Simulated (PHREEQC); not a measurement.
PHREEQC input (ion-association model, phreeqc.dat):

```
SOLUTION 1
  temp 20
  units mol/kgw
  pH 7 charge
  B 0.012
  F 0.048
  N(-3) 0.012
  Cl 0.3
  Na 0.3
  Br 0.00063
  Li 0.00063
END
```

Output:

```
Initial solution 1.

-----------------------------Solution composition------------------------------

	Elements           Molality       Moles

	B                 1.200e-02   1.200e-02
	Br                6.300e-04   6.300e-04
	Cl                3.000e-01   3.000e-01
	F                 4.800e-02   4.800e-02
	Li                6.300e-04   6.300e-04
	N(-3)             1.200e-02   1.200e-02
	Na                3.000e-01   3.000e-01

----------------------------Description of solution----------------------------

                                       pH  =   2.858      Charge balance
                                       pe  =   4.000
    Specific Conductance (µS/cm,  20°C)  = 26544
                        Density (g/cm³)  =   1.01154
                               Volume (L)  =   1.00731
                        Activity of water  =   0.989
                 Ionic strength (mol/kgw)  =   3.142e-01
                       Mass of water (kg)  =   1.000e+00
                 Total alkalinity (eq/kg)  =  -3.600e-02
                       Temperature (°C)  =  20.00
                  Electrical balance (eq)  =  -3.884e-11
 Percent error, 100*(Cat-|An|)/(Cat+|An|)  =  -0.00
                               Iterations  =   7
                                  Total H  = 1.110704e+02
                                  Total O  = 5.551120e+01

----------------------------Distribution of species----------------------------

                                               Log       Log       Log    mole V
   Species          Molality    Activity  Molality  Activity     Gamma  cm³/mol

   H+              1.772e-03   1.385e-03    -2.752    -2.858    -0.107      0.00
   OH-             7.273e-12   4.888e-12   -11.138   -11.311    -0.173     -3.51
   H2O             5.551e+01   9.892e-01     1.744    -0.005     0.000     18.05
B             1.200e-02
   BF4-            9.616e-03   7.064e-03    -2.017    -2.151    -0.134     (0)
   H3BO3           1.143e-03   1.228e-03    -2.942    -2.911     0.031     38.83
   BF3OH-          9.320e-04   6.845e-04    -3.031    -3.165    -0.134     (0)
   BF2(OH)2-       3.078e-04   2.261e-04    -3.512    -3.646    -0.134     (0)
   BF(OH)3-        1.134e-06   8.330e-07    -5.945    -6.079    -0.134     (0)
   H2BO3-          6.331e-10   4.650e-10    -9.199    -9.333    -0.134     (0)
Br            6.300e-04
   Br-             6.300e-04   4.136e-04    -3.201    -3.383    -0.183     24.75
Cl            3.000e-01
   Cl-             3.000e-01   2.053e-01    -0.523    -0.688    -0.165     18.38
F             4.800e-02
   BF4-            9.616e-03   7.064e-03    -2.017    -2.151    -0.134     (0)
   HF              3.176e-03   3.415e-03    -2.498    -2.467     0.031     12.26
   F-              2.673e-03   1.797e-03    -2.573    -2.746    -0.173     -0.91
   BF3OH-          9.320e-04   6.845e-04    -3.031    -3.165    -0.134     (0)
   BF2(OH)2-       3.078e-04   2.261e-04    -3.512    -3.646    -0.134     (0)
   NaF             2.107e-04   2.265e-04    -3.676    -3.645     0.031      7.06
   HF2-            3.073e-05   2.257e-05    -4.512    -4.646    -0.134     22.29
   BF(OH)3-        1.134e-06   8.330e-07    -5.945    -6.079    -0.134     (0)
H(0)          2.659e-17
   H2              1.330e-17   1.429e-17   -16.876   -16.845     0.031     28.61
Li            6.300e-04
   Li+             6.300e-04   4.618e-04    -3.201    -3.336    -0.135     -0.81
N(-3)         1.200e-02
   NH4+            1.200e-02   7.672e-03    -1.921    -2.115    -0.194     18.14
   NH3             2.049e-09   2.203e-09    -8.688    -8.657     0.031     24.19
Na            3.000e-01
   Na+             2.998e-01   2.190e-01    -0.523    -0.659    -0.136     -1.06
   NaF             2.107e-04   2.265e-04    -3.676    -3.645     0.031      7.06
   NaOH            9.960e-23   1.071e-22   -22.002   -21.970     0.031     (0)
O(0)          0.000e+00
   O2              0.000e+00   0.000e+00   -60.372   -60.341     0.031     29.98

------------------------------Saturation indices-------------------------------

  Phase               SI** log IAP   log K(293 K,   1 atm)

  H2(g)           -13.76    -16.84   -3.09  H2
  H2O(g)           -1.64     -0.00    1.63  H2O
  Halite           -2.91     -1.35    1.57  NaCl
  NH3(g)          -10.56     -8.66    1.90  NH3
  O2(g)           -57.49    -60.34   -2.85  O2

**For a gas, SI = log10(fugacity). Fugacity = pressure * phi / 1 atm.
  For ideal gases, phi = 1.
```

This is a speciation only: nothing precipitates in the calculation. Real BF4- forms and hydrolyses slowly; the run takes it at equilibrium. Rows of some solids may be left out of the saturation table. The pe isn't typed and stays at its default of 4, so the indices of metals, sulfur and redox gases mean little.
